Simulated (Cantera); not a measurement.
**Si + O₂ + H₂ (thermal oxidation and active oxidation of silicon)**

Charge: 1 mol Si, 0.047 mol O₂, a varied amount of H₂, at 1.00 bar.

These are equilibrium values from Cantera (NASA tables, ideal gas, pure condensed phases), not measurements of a reactor. Candidate condensed phases: H₂O, Si, SiO₂; 18 gas species. Each liquid is taken as pure. Mutual solubility and eutectic melting of coexisting phases are not modelled. The tables hold silica as quartz up to 1696 K and as liquid above; real silica turns to tridymite and cristobalite and melts near 1996 K. Equilibrium is a limit: real reactors are often held back by kinetics, nucleation or transport.

Q: Map the stable condensed phases over T = 1575, 1600, 1625, 1650, 1675, 1700, 1725, 1750, 1775 K and n(H₂) in mol = 1.7, 2.8, 4.7, 7.9, 13, 22, 37, 63, 110, 180, 300, 500, 850.

A: 
```
T in K \ n(H₂) in mol
         1.7 2.8 4.7 7.9  13  22  37  63 110 180 300 500 850
   1775    A   A   B   B   B   B   B   B   B   B   B   B   B
   1750    A   A   B   B   B   B   B   B   B   B   B   B   B
   1725    A   A   A   B   B   B   B   B   B   B   B   B   B
   1700    A   A   A   B   B   B   B   B   B   B   B   B   B
   1675    A   A   A   A   B   B   B   B   B   B   B   B   B
   1650    A   A   A   A   A   B   B   B   B   B   B   B   B
   1625    A   A   A   A   A   A   B   B   B   B   B   B   B
   1600    A   A   A   A   A   A   B   B   B   B   B   B   B
   1575    A   A   A   A   A   A   A   B   B   B   B   B   B
```
A: Si + SiO₂; B: Si.
